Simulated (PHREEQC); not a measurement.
PHREEQC input (Pitzer model, pitzer.dat):

```
SOLUTION 1
  temp 25
  units mol/kgw
  pH 7 charge
  Br 8.069
  Ca 4
  Cl 0.22
  Ba 0.11
  K 0.069
END
```

Output (species under 1e-10 mol/kgw left out):

```
Initial solution 1.

-----------------------------Solution composition------------------------------

	Elements           Molality       Moles

	Ba                1.100e-01   1.100e-01
	Br                8.069e+00   8.069e+00
	Ca                4.000e+00   4.000e+00
	Cl                2.200e-01   2.200e-01
	K                 6.900e-02   6.900e-02

----------------------------Description of solution----------------------------

                                       pH  =   4.853      Charge balance
                                       pe  =   4.000
    Specific Conductance (µS/cm,  25°C)  = 135952
                        Density (g/cm³)  =   1.55987
                               Volume (L)  =   1.17361
                        Activity of water  =   0.576
                 Ionic strength (mol/kgw)  =   1.240e+01
                       Mass of water (kg)  =   1.000e+00
                 Total alkalinity (eq/kg)  =   4.529e-15
                       Temperature (°C)  =  25.00
                  Electrical balance (eq)  =   2.518e-12
 Percent error, 100*(Cat-|An|)/(Cat+|An|)  =   0.00
                               Iterations  =  12
                         Gamma iterations  =   6
                      Osmotic coefficient  =   2.45816
                         Density of water  =   0.99704
                                  Total H  = 1.110124e+02
                                  Total O  = 5.550622e+01

----------------------------Distribution of species----------------------------

                                                    MacInnes  MacInnes
                                MacInnes       Log       Log       Log    mole V
   Species          Molality    Activity  Molality  Activity     Gamma  cm³/mol

   OH-             1.431e-07   4.152e-10    -6.844    -9.382    -2.537     12.70
   H+              1.431e-07   1.403e-05    -6.844    -4.853     1.991      0.00
   H2O             5.551e+01   5.757e-01     1.744    -0.240     0.000     18.07
Ba            1.100e-01
   Ba+2            1.100e-01   1.686e+00    -0.959     0.227     1.186     -0.70
Br            8.069e+00
   Br-             8.069e+00   1.090e+01     0.907     1.037     0.130     26.35
Ca            4.000e+00
   Ca+2            4.000e+00   3.898e+02     0.602     2.591     1.989    -11.87
Cl            2.200e-01
   Cl-             2.200e-01   1.762e-01    -0.658    -0.754    -0.096     20.83
K             6.900e-02
   K+              6.900e-02   1.449e-01    -1.161    -0.839     0.322     14.89

------------------------------Saturation indices-------------------------------

  Phase               SI** log IAP   log K(298 K,   1 atm)

  H2O(g)           -1.74     -0.24    1.50  H2O
  Portlandite     -10.98    -16.17   -5.19  Ca(OH)2
  Sylvite          -2.49     -1.59    0.90  KCl

**For a gas, SI = log10(fugacity). Fugacity = pressure * phi / 1 atm.
  For ideal gases, phi = 1.
```

Precipitation was switched off in this run. Rows of some solids may be left out of the saturation table. The pe isn't typed and stays at its default of 4, so the indices of metals, sulfur and redox gases mean little.
